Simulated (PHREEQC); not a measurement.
Part of a PHREEQC output (ion-association model, wateq4f.dat) (species under 1e-09 mol/kgw left out):

```
Initial solution 1.

-----------------------------Solution composition------------------------------

	Elements           Molality       Moles

	F                 1.855e-02   1.855e-02
	P                 3.900e-02   3.900e-02
	S(6)              6.100e-02   6.100e-02
	Si                9.100e-05   9.100e-05

----------------------------Description of solution----------------------------

                                       pH  =   1.169      Charge balance
                                       pe  =   4.000
                        Activity of water  =   0.997
                 Ionic strength (mol/kgw)  =   9.773e-02
                       Mass of water (kg)  =   1.000e+00
                 Total alkalinity (eq/kg)  =  -1.795e-01
                       Temperature (°C)  =  20.00
                  Electrical balance (eq)  =  -2.161e-14
 Percent error, 100*(Cat-|An|)/(Cat+|An|)  =  -0.00
                               Iterations  =  12
                                  Total H  = 1.112696e+02
                                  Total O  = 5.590622e+01

----------------------------Distribution of species----------------------------

                                               Log       Log       Log    mole V
   Species          Molality    Activity  Molality  Activity     Gamma  cm³/mol

   H+              8.189e-02   6.776e-02    -1.087    -1.169    -0.082      0.00
   H2O             5.551e+01   9.966e-01     1.744    -0.001     0.000     18.05
F             1.855e-02
   HF              1.609e-02   1.646e-02    -1.793    -1.784     0.010     (0)
   H2F2            8.247e-04   8.435e-04    -3.084    -3.074     0.010     (0)
   F-              2.314e-04   1.770e-04    -3.636    -3.752    -0.116     (0)
   SiF6-2          9.098e-05   3.473e-05    -4.041    -4.459    -0.418     (0)
   HF2-            1.401e-05   1.072e-05    -4.853    -4.970    -0.116     (0)
P             3.900e-02
   H3PO4           3.428e-02   3.506e-02    -1.465    -1.455     0.010     (0)
   H2PO4-          4.720e-03   3.734e-03    -2.326    -2.428    -0.102     (0)
   HPO4-2          8.710e-09   3.325e-09    -8.060    -8.478    -0.418     (0)
S(6)          6.100e-02
   HSO4-           4.525e-02   3.527e-02    -1.344    -1.453    -0.108     (0)
   SO4-2           1.575e-02   5.957e-03    -1.803    -2.225    -0.422     (0)
Si            9.100e-05
   SiF6-2          9.098e-05   3.473e-05    -4.041    -4.459    -0.418     (0)
   H4SiO4          2.136e-08   2.184e-08    -7.670    -7.661     0.010     (0)

------------------------------Saturation indices-------------------------------

  Phase               SI** log IAP   log K(293 K,   1 atm)

  Chalcedony       -4.05     -7.66   -3.61  SiO2
  Cristobalite     -4.00     -7.66   -3.66  SiO2
  H2(g)           -10.34    -13.47   -3.13  H2
  H2O(g)           -1.64     -0.00    1.64  H2O
  O2(g)           -64.24    -67.09   -2.85  O2
  Quartz           -3.60     -7.66   -4.06  SiO2
  Silicagel        -4.58     -7.66   -3.07  SiO2
  SiO2(a)          -4.90     -7.66   -2.75  SiO2

**For a gas, SI = log10(fugacity). Fugacity = pressure * phi / 1 atm.
  For ideal gases, phi = 1.
```

Question: What share of the S does its main species hold, and what mean charge does dissolved S carry?

Answer: HSO4- holds 74 % of the S; over all its species the charge per S is -1.26.

Precipitation was switched off in this run. wateq4f.dat counts part of the HF as a dimer, H2F2, which phreeqc.dat doesn't know; its constant is uncertain. H3PO4, which wateq4f.dat lacks, is added to it with the constant of phreeqc.dat. SiF6-2 is the database's only silicon fluoride. Rows of some solids may be left out of the saturation table. The pe isn't typed and stays at its default of 4, so the indices of metals, sulfur and redox gases mean little.
